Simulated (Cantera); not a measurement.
Feed: 1 mol CHF₃, held at 798.15 K and 0.100 bar.

These are equilibrium values from Cantera (NASA tables, ideal gas, pure condensed phases), not measurements of a reactor. Candidate condensed phases: C, C₆H₆, C₇H₈, C₈H₁₈; 95 gas species. Condensed phases not in the tables: fluorocarbon polymer. Gases not in the tables: C₂F₆ and larger saturated fluorocarbons. Kinetics and transport are ignored.

Base state: HF 0.667, CF₄ 0.333 (mole fractions); condensed: C(graphite).

Task: What changes in the equilibrium state with this change: temperature from 798.15 K to 2498 K?

Result: 
| species | before | after |
|---|---|---|
| HF | 0.667 | 0.502 |
| CF₂ | <1e-9 | 0.257 |
| F | <1e-9 | 0.149 |
| CF₄ | 0.333 | 0.0756 |
| CF₃ | <1e-9 | 0.0109 |
| CF | <1e-9 | 0.00485 |
| H | <1e-9 | 4.34e-5 |
| C(graphite), mol | 0.500 | 0.305 |
The tables' values for C₂F₄ are old estimates; treat these amounts as uncertain.
